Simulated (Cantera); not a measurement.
Feed: 1 mol SiH4, 0.62 mol N2O, 1.7 mol N2.

Cantera equilibrium calculation (NASA polynomials, part measured and part estimated; ideal gas, pure solids and liquids). Candidate condensed phases: H2O, Si, SiO2, Si2N2O, Si3N4; 35 gas species. Mutual solubility and eutectic melting of coexisting phases are not modelled. The tables hold silica as quartz up to 1696 K and as liquid above; real silica turns to tridymite and cristobalite and melts near 1996 K. Kinetics and transport are ignored.

Stable condensed phases, one row left out:

```
T in K \ P in Pa
              5     15     45    140    410   1200   3700  11000  33000 100000
   1750       A      A      A      A      B      C      C      D      D      D
   1600       A      A      C      C      D      D      D      D      D      D
   1300       D      D      D      D      D      D      D      D      D      D
   1150       D      D      D      D      D      D      D      D      D      D
   1000       D      D      D      D      D      D      D      D      D      D
    850       D      D      D      D      D      D      D      D      D      D
    700       D      D      D      D      D      D      D      D      D      D
    550       D      D      D      D      D      D      D      D      D      D
```

A: Si; B: Si + Si2N2O; C: Si2N2O; D: SiO2 + Si2N2O.

Q: Give the row for 1450 K.

A: 5: Si2N2O; 15: Si2N2O; 45: SiO2 + Si2N2O; 140: SiO2 + Si2N2O; 410: SiO2 + Si2N2O; 1200: SiO2 + Si2N2O; 3700: SiO2 + Si2N2O; 11000: SiO2 + Si2N2O; 33000: SiO2 + Si2N2O; 100000: SiO2 + Si2N2O.
